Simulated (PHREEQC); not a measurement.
PHREEQC input (ion-association model, phreeqc.dat):

```
SOLUTION 1
  temp 45
  units mol/kgw
  pH 7 charge
  P 0.0013
  Na 0.0013
  S(6) 0.27
END
```

Output (species under 1e-10 mol/kgw left out):

```
Initial solution 1.

-----------------------------Solution composition------------------------------

	Elements           Molality       Moles

	Na                1.300e-03   1.300e-03
	P                 1.300e-03   1.300e-03
	S(6)              2.700e-01   2.700e-01

----------------------------Description of solution----------------------------

                                       pH  =   0.648      Charge balance
                                       pe  =   4.000
    Specific Conductance (µS/cm,  45°C)  = 130056
                        Density (g/cm³)  =   1.00581
                               Volume (L)  =   1.02071
                        Activity of water  =   0.990
                 Ionic strength (mol/kgw)  =   3.136e-01
                       Mass of water (kg)  =   1.000e+00
                 Total alkalinity (eq/kg)  =  -5.400e-01
                       Temperature (°C)  =  45.00
                  Electrical balance (eq)  =   8.132e-15
 Percent error, 100*(Cat-|An|)/(Cat+|An|)  =   0.00
                               Iterations  =  13
                                  Total H  = 1.115550e+02
                                  Total O  = 5.659142e+01

----------------------------Distribution of species----------------------------

                                               Log       Log       Log    mole V
   Species          Molality    Activity  Molality  Activity     Gamma  cm³/mol

   H+              2.906e-01   2.251e-01    -0.537    -0.648    -0.111      0.00
   H2O             5.551e+01   9.904e-01     1.744    -0.004     0.000     18.19
Na            1.300e-03
   Na+             1.263e-03   9.089e-04    -2.899    -3.041    -0.143     -0.05
   NaSO4-          3.707e-05   2.637e-05    -4.431    -4.579    -0.148     17.95
P             1.300e-03
   H3PO4           1.254e-03   1.348e-03    -2.902    -2.870     0.031     48.25
   H2PO4-          4.574e-05   3.254e-05    -4.340    -4.488    -0.148     33.73
S(6)          2.700e-01
   HSO4-           2.482e-01   1.797e-01    -0.605    -0.745    -0.140     41.71
   SO4-2           2.178e-02   5.139e-03    -1.662    -2.289    -0.627     18.37
   NaSO4-          3.707e-05   2.637e-05    -4.431    -4.579    -0.148     17.95

------------------------------Saturation indices-------------------------------

  Phase               SI** log IAP   log K(318 K,   1 atm)

  H2(g)            -9.39    -12.53   -3.13  H2
  H2O(g)           -1.03     -0.00    1.03  H2O
  O2(g)           -58.28    -61.29   -3.01  O2

**For a gas, SI = log10(fugacity). Fugacity = pressure * phi / 1 atm.
  For ideal gases, phi = 1.
```

Precipitation was switched off in this run. Constants without temperature data keep their 25 °C values here. Rows of some solids may be left out of the saturation table. The pe isn't typed and stays at its default of 4, so the indices of metals, sulfur and redox gases mean little. Solids whose constants lack an enthalpy keep their 25 °C log K in the table.
